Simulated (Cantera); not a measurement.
Input (Python, Cantera):

```python
import numpy as np
import cantera as ct

gas = ct.Solution("gri30.yaml")
gas.TPX = 900, 1600000, {'C2H6': 0.0063, 'O2': 0.0068, 'N2': 1}
reactor = ct.IdealGasConstPressureReactor(gas, energy="off", clone=False)
net = ct.ReactorNet([reactor])
net.rtol, net.atol = 1e-08, 1e-18
show = ['C2H6', 'O2', 'H', 'C2H', 'CH3', 'CO2']
times = np.geomspace(2e-06, 20, 9)

steps = ct.SolutionArray(gas, extra=["t"])
rows = []
print(f"{'t/s':>10s}{'T/K':>9s}{'P/Pa':>11s}" + "".join(f"{s:>11s}" for s in show))
for t in times:
    while net.time < t:
        t_next = net.step()
        steps.append(gas.state, t=t_next)
    rows.append([np.interp(t, steps.t, y) for y in (steps.T, steps.P, *steps(*show).X.T)])
    print(f"{t:10.3e}{rows[-1][0]:9.1f}{rows[-1][1]:11.4g}" + "".join(f"{x:11.3e}" for x in rows[-1][2:]))
rate = np.gradient(steps.T, steps.t)
print("integrator steps:", len(steps.t))
if steps.T.max() > steps.T[0] + 200:
    print(f"time of steepest temperature rise: {steps.t[rate.argmax()]:.4e} s")
gas.TPX = 900, 1600000, {'C2H6': 0.0063, 'O2': 0.0068, 'N2': 1}
gas.equilibrate("TP")
print(f"equilibrium (TP): T = {gas.T:.1f} K  " + "  ".join(f"{s} {gas[s].X[0]:.3e}" for s in show))
```

Result:

```
       t/s      T/K       P/Pa       C2H6         O2          H        C2H        CH3        CO2
 2.000e-06    900.0    1.6e+06  6.219e-03  6.712e-03  3.126e-17  1.310e-48  2.423e-13  4.182e-27
 1.500e-05    900.0    1.6e+06  6.219e-03  6.712e-03  6.376e-17  1.817e-44  1.778e-12  1.955e-24
 1.125e-04    900.0    1.6e+06  6.219e-03  6.712e-03  3.741e-16  1.246e-40  1.141e-11  6.559e-22
 8.434e-04    900.0    1.6e+06  6.219e-03  6.712e-03  1.179e-15  1.924e-37  3.445e-11  7.067e-20
 6.325e-03    900.0    1.6e+06  6.219e-03  6.712e-03  1.854e-15  2.625e-35  3.664e-11  9.846e-19
 4.743e-02    900.0    1.6e+06  6.219e-03  6.712e-03  6.354e-15  8.947e-33  3.619e-11  1.048e-17
 3.557e-01    900.0    1.6e+06  6.218e-03  6.712e-03  3.864e-14  6.315e-29  3.359e-11  4.337e-15
 2.667e+00    900.0    1.6e+06  6.205e-03  6.705e-03  2.833e-13  1.555e-23  2.497e-11  8.479e-11
 2.000e+01    900.0    1.6e+06  4.484e-04  1.157e-10  1.279e-11  8.219e-18  9.468e-10  2.717e-04
integrator steps: 2532
equilibrium (TP): T = 900.0 K  C2H6 2.757e-08  O2 7.098e-27  H 3.290e-12  C2H 5.614e-27  CH3 9.570e-12  CO2 1.940e-03
```

Detailed kinetics in Cantera: GRI-Mech 3.0 (53 species, 325 reactions). The pressure lies above the range GRI-Mech 3.0 was tuned for (to about 10 atm). Below about 1000 K GRI-Mech 3.0 lacks low-temperature oxidation paths.
